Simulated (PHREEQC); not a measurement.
PHREEQC input (ion-association model, phreeqc.dat):

```
SOLUTION 1
  temp 20
  units mmol/kgw
  pH 3.67
  pe 12.1
  Na 7.35 charge
  K 2.26
  Ca 1.76
  Mg 0.784
  Cl 5.09
  S(6) 14.5
  Pb 0.00285
  Mn(2) 0.0357
END
```

Output (species under 1e-12 mol/kgw left out):

```
Initial solution 1.

-----------------------------Solution composition------------------------------

	Elements           Molality       Moles

	Ca                1.760e-03   1.760e-03
	Cl                5.090e-03   5.090e-03
	K                 2.260e-03   2.260e-03
	Mg                7.840e-04   7.840e-04
	Mn(2)             3.570e-05   3.570e-05
	Na                2.628e-02   2.628e-02  Charge balance
	Pb                2.850e-06   2.850e-06
	S(6)              1.450e-02   1.450e-02

----------------------------Description of solution----------------------------

                                       pH  =   3.670
                                       pe  =  12.100
    Specific Conductance (µS/cm,  20°C)  = 3024
                        Density (g/cm³)  =   1.00031
                               Volume (L)  =   1.00205
                        Activity of water  =   0.999
                 Ionic strength (mol/kgw)  =   4.567e-02
                       Mass of water (kg)  =   1.000e+00
                 Total alkalinity (eq/kg)  =  -3.859e-04
                       Temperature (°C)  =  20.00
                  Electrical balance (eq)  =   7.532e-12
 Percent error, 100*(Cat-|An|)/(Cat+|An|)  =   0.00
                               Iterations  =   7
                                  Total H  = 1.110128e+02
                                  Total O  = 5.556422e+01

----------------------------Distribution of species----------------------------

                                               Log       Log       Log    mole V
   Species          Molality    Activity  Molality  Activity     Gamma  cm³/mol

   H+              2.491e-04   2.138e-04    -3.604    -3.670    -0.066      0.00
   OH-             3.907e-11   3.199e-11   -10.408   -10.495    -0.087     -4.12
   H2O             5.551e+01   9.992e-01     1.744    -0.000     0.000     18.05
Ca            1.760e-03
   Ca+2            1.175e-03   5.721e-04    -2.930    -3.242    -0.313    -17.73
   CaSO4           5.837e-04   5.899e-04    -3.234    -3.229     0.005      7.30
   CaHSO4+         9.350e-07   7.739e-07    -6.029    -6.111    -0.082     (0)
Cl            5.090e-03
   Cl-             5.090e-03   4.181e-03    -2.293    -2.379    -0.085     18.07
   MnCl+           2.439e-07   2.028e-07    -6.613    -6.693    -0.080     -4.33
   PbCl+           8.580e-08   7.102e-08    -7.067    -7.149    -0.082      7.86
   PbCl2           5.121e-10   5.175e-10    -9.291    -9.286     0.005     34.54
   MnCl2           3.663e-10   3.702e-10    -9.436    -9.432     0.005     92.48
   PbCl3-          2.012e-12   1.666e-12   -11.696   -11.778    -0.082     65.46
K             2.260e-03
   K+              2.177e-03   1.786e-03    -2.662    -2.748    -0.086      8.98
   KSO4-           8.284e-05   6.915e-05    -4.082    -4.160    -0.078     34.13
Mg            7.840e-04
   Mg+2            4.869e-04   2.424e-04    -3.313    -3.616    -0.303    -21.17
   MgSO4           2.971e-04   3.002e-04    -3.527    -3.523     0.005      5.63
   MgOH+           3.083e-12   2.598e-12   -11.511   -11.585    -0.074     (0)
Mn(2)         3.570e-05
   Mn+2            2.400e-05   1.191e-05    -4.620    -4.924    -0.304    -18.91
   MnSO4           1.145e-05   1.157e-05    -4.941    -4.936     0.005     24.92
   MnCl+           2.439e-07   2.028e-07    -6.613    -6.693    -0.080     -4.33
   MnCl2           3.663e-10   3.702e-10    -9.436    -9.432     0.005     92.48
   MnOH+           1.136e-12   9.450e-13   -11.945   -12.025    -0.080     (0)
Na            2.628e-02
   Na+             2.554e-02   2.122e-02    -1.593    -1.673    -0.080     -1.50
   NaSO4-          7.431e-04   6.204e-04    -3.129    -3.207    -0.078     15.46
Pb            2.850e-06
   PbSO4           1.622e-06   1.639e-06    -5.790    -5.785     0.005     (0)
   Pb+2            1.031e-06   4.840e-07    -5.987    -6.315    -0.328    -15.02
   Pb(SO4)2-2      1.104e-07   5.182e-08    -6.957    -7.286    -0.328     (0)
   PbCl+           8.580e-08   7.102e-08    -7.067    -7.149    -0.082      7.86
   PbCl2           5.121e-10   5.175e-10    -9.291    -9.286     0.005     34.54
   PbOH+           5.328e-11   4.410e-11   -10.273   -10.356    -0.082     (0)
   PbCl3-          2.012e-12   1.666e-12   -11.696   -11.778    -0.082     65.46
S(6)          1.450e-02
   SO4-2           1.264e-02   6.023e-03    -1.898    -2.220    -0.322     14.45
   NaSO4-          7.431e-04   6.204e-04    -3.129    -3.207    -0.078     15.46
   CaSO4           5.837e-04   5.899e-04    -3.234    -3.229     0.005      7.30
   MgSO4           2.971e-04   3.002e-04    -3.527    -3.523     0.005      5.63
   HSO4-           1.359e-04   1.125e-04    -3.867    -3.949    -0.082     40.07
   KSO4-           8.284e-05   6.915e-05    -4.082    -4.160    -0.078     34.13
   MnSO4           1.145e-05   1.157e-05    -4.941    -4.936     0.005     24.92
   PbSO4           1.622e-06   1.639e-06    -5.790    -5.785     0.005     (0)
   CaHSO4+         9.350e-07   7.739e-07    -6.029    -6.111    -0.082     (0)
   Pb(SO4)2-2      1.104e-07   5.182e-08    -6.957    -7.286    -0.328     (0)

------------------------------Saturation indices-------------------------------

  Phase               SI** log IAP   log K(293 K,   1 atm)

  Anglesite        -0.72     -8.54   -7.82  PbSO4
  Gypsum           -0.88     -5.46   -4.58  CaSO4:2H2O
  H2(g)           -31.58    -34.67   -3.09  H2
  H2O(g)           -1.63     -0.00    1.63  H2O
  Halite           -5.62     -4.05    1.57  NaCl
  Hausmannite     -23.50     38.79   62.29  Mn3O4
  Manganite        -7.15     18.19   25.34  MnOOH
  O2(g)           -21.83    -24.69   -2.85  O2
  Pb(OH)2          -7.30      1.02    8.32  Pb(OH)2
  Pyrochroite     -12.78      2.42   15.20  Mn(OH)2
  Pyrolusite       -8.24     33.95   42.19  MnO2:H2O
  Sylvite          -6.00     -5.13    0.87  KCl

**For a gas, SI = log10(fugacity). Fugacity = pressure * phi / 1 atm.
  For ideal gases, phi = 1.
```

No solid was allowed to form. Species that the database lacks are ignored. Rows of some solids may be left out of the saturation table.
